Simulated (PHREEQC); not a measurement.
3.4 g of hydrous ferric oxide (600 m²/g; 0.2 weak and 0.005 strong sites per Fe, Dzombak-Morel constants, diffuse double layer) in 1 kg of water with 0.1 mol/kgw of an inert sodium salt and 8 mmol/kgw CuCl2, at 25 °C; the pH is set by adding NaOH or the inert anion's acid. O2 is buffered at 0.21 atm. The system is closed to CO2. No solid was allowed to form.

The series has 13 steps of pH, from 4 to 10.

All values are PHREEQC results (ion-association model, wateq4f.dat), not measurements.

Problem. Near which pH is half of the Cu sorbed, and on which side is more sorbed?

Solution. Near pH 4.9, with more sorbed at higher pH.

Along this series the solution becomes supersaturated in solids that the run did not let form, among them Tenorite, Atacamite. Complexes and solids missing from the database can't appear. The database's constant for dissolved Cu(OH)2 is higher than later reviews accept.
